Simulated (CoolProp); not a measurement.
The fluid at 295 K and 2.56 MPa is throttled through a valve to 0.724 MPa with no heat exchange. The same conditions are run with several fluids, on thermodynamics alone (safety and materials aside).

Model: reference Helmholtz-energy equation of state of each fluid (fluorine: de Reuck 1990; hydrogen chloride: Thol 2018; dry air: Lemmon 2000; nitrogen: Span 2000; CHF3 (R23): Penoncello 2003), in CoolProp. Blends and air are pseudo-pure fits.

```
fluid              temperature change (K)  final density (kg/m³)
-----------------  ----------------------  ---------------------
fluorine                              [?]                   11.4
hydrogen chloride                   -32.5                   13.0
dry air                               [?]                   8.69
nitrogen                             -3.9                    [?]
CHF3 (R23)                          -29.2                   25.1
```

### Question
Fill in the missing entries.

### Answer

- fluorine, temperature change (K): -3.6
- dry air, temperature change (K): -4.1
- nitrogen, final density (kg/m³): 8.39
